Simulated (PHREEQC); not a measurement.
Part of a PHREEQC output (ion-association model, wateq4f.dat) (species under 1e-09 mol/kgw left out):

```
Initial solution 1.

-----------------------------Solution composition------------------------------

	Elements           Molality       Moles

	Cl                1.118e-02   1.118e-02
	Cu(2)             5.200e-03   5.200e-03
	Fe(3)             2.600e-04   2.600e-04
	N(5)              2.800e-04   2.800e-04

----------------------------Description of solution----------------------------

                                       pH  =   3.293      Charge balance
                                       pe  =   4.000
                        Activity of water  =   1.000
                 Ionic strength (mol/kgw)  =   1.677e-02
                       Mass of water (kg)  =   1.000e+00
                 Total alkalinity (eq/kg)  =  -8.000e-04
                       Temperature (°C)  =  20.00
                  Electrical balance (eq)  =  -8.277e-18
 Percent error, 100*(Cat-|An|)/(Cat+|An|)  =  -0.00
                               Iterations  =   9
                                  Total H  = 1.110133e+02
                                  Total O  = 5.550734e+01

----------------------------Distribution of species----------------------------

                                               Log       Log       Log    mole V
   Species          Molality    Activity  Molality  Activity     Gamma  cm³/mol

   H+              5.676e-04   5.089e-04    -3.246    -3.293    -0.047      0.00
   H2O             5.551e+01   9.997e-01     1.744    -0.000     0.000     18.05
Cl            1.118e-02
   Cl-             1.110e-02   9.741e-03    -1.955    -2.011    -0.057     (0)
   CuCl+           7.369e-05   6.477e-05    -4.133    -4.189    -0.056     (0)
   FeCl+2          4.321e-06   2.627e-06    -5.364    -5.581    -0.216     (0)
   CuCl2           3.195e-07   3.207e-07    -6.496    -6.494     0.002     (0)
   FeCl2+          1.526e-07   1.343e-07    -6.817    -6.872    -0.055     (0)
Cu(2)         5.200e-03
   Cu+2            5.126e-03   3.169e-03    -2.290    -2.499    -0.209     (0)
   CuCl+           7.369e-05   6.477e-05    -4.133    -4.189    -0.056     (0)
   CuCl2           3.195e-07   3.207e-07    -6.496    -6.494     0.002     (0)
   CuOH+           7.083e-08   6.226e-08    -7.150    -7.206    -0.056     (0)
   Cu2(OH)2+2      1.706e-09   1.024e-09    -8.768    -8.990    -0.222     (0)
Fe(3)         2.600e-04
   FeOH+2          1.623e-04   9.865e-05    -3.790    -4.006    -0.216     (0)
   Fe(OH)2+        5.982e-05   5.292e-05    -4.223    -4.276    -0.053     (0)
   Fe+3            2.802e-05   1.049e-05    -4.553    -4.979    -0.427     (0)
   FeCl+2          4.321e-06   2.627e-06    -5.364    -5.581    -0.216     (0)
   Fe2(OH)2+4      2.492e-06   3.232e-07    -5.603    -6.491    -0.887     (0)
   FeCl2+          1.526e-07   1.343e-07    -6.817    -6.872    -0.055     (0)
   Fe3(OH)4+5      1.390e-07   5.713e-09    -6.857    -8.243    -1.386     (0)
   Fe(OH)3         1.069e-08   1.073e-08    -7.971    -7.969     0.002     (0)
N(5)          2.800e-04
   NO3-            2.800e-04   2.449e-04    -3.553    -3.611    -0.058     (0)

------------------------------Saturation indices-------------------------------

  Phase               SI** log IAP   log K(293 K,   1 atm)

  Atacamite        -4.70      2.87    7.57  Cu2(OH)3Cl
  Cu(OH)2          -4.74      4.09    8.83  Cu(OH)2
  Cu2(OH)3NO3      -8.19      1.27    9.46  Cu2(OH)3NO3
  Fe(OH)2.7Cl.3     6.35      3.31   -3.04  Fe(OH)2.7Cl0.3
  Fe(OH)3(a)        0.01      4.90    4.89  Fe(OH)3
  Goethite          5.72      4.90   -0.82  FeOOH
  H2(g)           -14.59    -17.71   -3.13  H2
  H2O(g)           -1.64     -0.00    1.64  H2O
  Hematite         13.42      9.80   -3.62  Fe2O3
  Maghemite         3.42      9.80    6.39  Fe2O3
  Melanothallite  -10.41     -6.52    3.88  CuCl2
  O2(g)           -55.74    -58.59   -2.85  O2
  Tenorite         -3.72      4.09    7.81  CuO

**For a gas, SI = log10(fugacity). Fugacity = pressure * phi / 1 atm.
  For ideal gases, phi = 1.
```

What share of the Cu does its main species hold, and what mean charge does dissolved Cu carry?

Cu+2 holds 99 % of the Cu; over all its species the charge per Cu is 1.99.

This is a speciation only: nothing precipitates in the calculation. Examples of supersaturated solids here: Hematite (slow to form), Goethite (slow to form). Others may be too. Complexes and solids missing from the database can't appear. Rows of some solids may be left out of the saturation table. The pe isn't typed and stays at its default of 4, so the indices of metals, sulfur and redox gases mean little.
